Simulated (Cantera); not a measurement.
Input: 1 mol acetone, 0.52 mol O2, at 2098 K and 0.100 bar.

Method: chemical equilibrium by Gibbs-energy minimisation in Cantera with the NASA 1993 tables (ideal gas, pure condensed phases). Candidate condensed phases: C, C6H6, C7H8, C8H18, H2O; 110 gas species. The feed counts by its element totals alone. Rates play no part.

Base state: H2 0.588, CO 0.403, H 0.00746, C2H2 (acetylene) 0.000840, CH4 1.15e-5 (mole fractions); condensed: C(graphite).

Question: What changes in the equilibrium state with this change: acetone replaced by n-butane?

Answer: 
| species | before | after |
|---|---|---|
| H2 | 0.588 | 0.819 |
| CO | 0.403 | 0.171 |
| H | 0.00746 | 0.00880 |
| CH4 | 1.15e-5 | 2.22e-5 |
| C2H2 (acetylene) | 0.000840 | 0.00117 |
| C(graphite), mol | 0.951 | 2.95 |

Question: What changes in the equilibrium state with this change: temperature from 2098 K to 2473.15 K?

Answer: 
```
species             before    after
----------------  --------  -------
H2                   0.588    0.548
CO                   0.403    0.394
H                  0.00746   0.0522
C2H                2.74e-7  3.42e-5
C4H2               4.85e-7  2.11e-5
C2H2 (acetylene)  0.000840  0.00529
C(graphite), mol     0.951    0.904
```
